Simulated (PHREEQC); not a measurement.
LiOH is added in steps, without added water, to 1 kg of water holding 0.0078 mol HF and 0.00057 mol (NH4)2SiF6, at 71 °C. Oxygen alone is held at its pressure in air (log pO2 = -0.68). The system is closed to CO2. Solids allowed: SiO2(a). Others were left out.

Base run: PHREEQC, ion-association model, wateq4f.dat. Each further column changes one thing. The table gives pH.

```tsv
LiOH added (mol)	base	HF left out	0.013 mol/kgw KHCO3 added	diluted 100-fold with water	no solid may form
0	2.90	3.45	5.73	4.12	2.90
0.004125	3.58	9.39	6.32	10.36	3.58
0.006875	4.04	10.22	6.72	10.58	4.04
0.011	8.44	10.59	8.26	10.78	8.44
0.01512	10.26	10.78	9.40	10.91	10.26
0.01787	10.51	10.87	9.72	10.98	10.51
0.022	10.73	10.98	10.07	11.06	10.73
```

Constants without temperature data keep their 25 °C values here. SiF6-2 is the database's only silicon fluoride.
